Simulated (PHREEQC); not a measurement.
Part of a PHREEQC output (ion-association model with the Davies equation for every ion, phreeqc.dat) (species under 1e-09 mol/kgw left out):

```
Initial solution 1.

-----------------------------Solution composition------------------------------

	Elements           Molality       Moles

	Cl                5.500e+00   5.500e+00
	K                 1.300e+00   1.300e+00
	Mn(2)             2.100e+00   2.100e+00
	Si                1.400e-03   1.400e-03

----------------------------Description of solution----------------------------

                                       pH  =   5.441      Charge balance
                                       pe  =   4.000
    Specific Conductance (µS/cm,  44°C)  = 171478
                        Density (g/cm³)  =   1.20914
                               Volume (L)  =   1.12586
                        Activity of water  =   0.911
                 Ionic strength (mol/kgw)  =   2.439e+00
                       Mass of water (kg)  =   1.000e+00
                 Total alkalinity (eq/kg)  =   3.339e-13
                       Temperature (°C)  =  44.00
                  Electrical balance (eq)  =  -4.084e-09
 Percent error, 100*(Cat-|An|)/(Cat+|An|)  =  -0.00
                               Iterations  =  16
                                  Total H  = 1.110180e+02
                                  Total O  = 5.551182e+01

----------------------------Distribution of species----------------------------

                                               Log       Log       Log    mole V
   Species          Molality    Activity  Molality  Activity     Gamma  cm³/mol

   H+              3.121e-06   3.621e-06    -5.506    -5.441     0.064      0.00
   OH-             8.214e-09   9.528e-09    -8.085    -8.021     0.064      0.61
   H2O             5.551e+01   9.107e-01     1.744    -0.041     0.000     18.19
Cl            5.500e+00
   Cl-             1.852e+00   2.149e+00     0.268     0.332     0.064     19.75
   MnCl+           9.339e-01   1.083e+00    -0.030     0.035     0.064      0.52
   MnCl2           5.794e-01   1.016e+00    -0.237     0.007     0.244     67.58
   MnCl3-          5.183e-01   6.013e-01    -0.285    -0.221     0.064     52.03
K             1.300e+00
   K+              1.300e+00   1.508e+00     0.114     0.178     0.064     10.88
Mn(2)         2.100e+00
   MnCl+           9.339e-01   1.083e+00    -0.030     0.035     0.064      0.52
   MnCl2           5.794e-01   1.016e+00    -0.237     0.007     0.244     67.58
   MnCl3-          5.183e-01   6.013e-01    -0.285    -0.221     0.064     52.03
   Mn+2            6.835e-02   1.238e-01    -1.165    -0.907     0.258    -14.89
   MnOH+           2.958e-06   3.432e-06    -5.529    -5.465     0.064     (0)
Si            1.400e-03
   H4SiO4          1.400e-03   2.455e-03    -2.854    -2.610     0.244     50.81
   H3SiO4-         1.549e-07   1.797e-07    -6.810    -6.745     0.064     29.87

------------------------------Saturation indices-------------------------------

  Phase               SI** log IAP   log K(317 K,   1 atm)

  Chalcedony        0.82     -2.53   -3.34  SiO2
  H2(g)           -18.98    -22.11   -3.13  H2
  H2O(g)           -1.09     -0.04    1.05  H2O
  Hausmannite      -7.97     48.64   56.61  Mn3O4
  Manganite        -6.01     19.33   25.34  MnOOH
  O2(g)           -39.47    -42.48   -3.00  O2
  Pyrochroite      -5.31      9.89   15.20  Mn(OH)2
  Pyrolusite       -9.79     28.74   38.52  MnO2:H2O
  Quartz            1.19     -2.53   -3.72  SiO2
  SiO2(a)           0.04     -2.53   -2.56  SiO2
  Sylvite          -0.48      0.51    0.99  KCl

**For a gas, SI = log10(fugacity). Fugacity = pressure * phi / 1 atm.
  For ideal gases, phi = 1.
```

Q: What share of the Cl does its main species hold, and what mean charge does dissolved Cl carry?

A: Cl- holds 34 % of the Cl; over all its species the charge per Cl is -0.26.

Precipitation was switched off in this run. Saturation is exceeded, for instance for Quartz (slow to form), Chalcedony (slow to form); the values hold only as long as no solid forms. Caution: at this ionic strength the ion-association model is outside its range; a Pitzer model would be the better tool where its parameters exist. Species that the database lacks are ignored. Away from 25 °C the constants follow the database's enthalpies or fits; those with neither stay at their 25 °C values. Rows of some solids may be left out of the saturation table. The pe isn't typed and stays at its default of 4, so the indices of metals, sulfur and redox gases mean little. The printed conductance leaves out ions that have no diffusion coefficient in the database. Solids whose constants lack an enthalpy keep their 25 °C log K in the table.
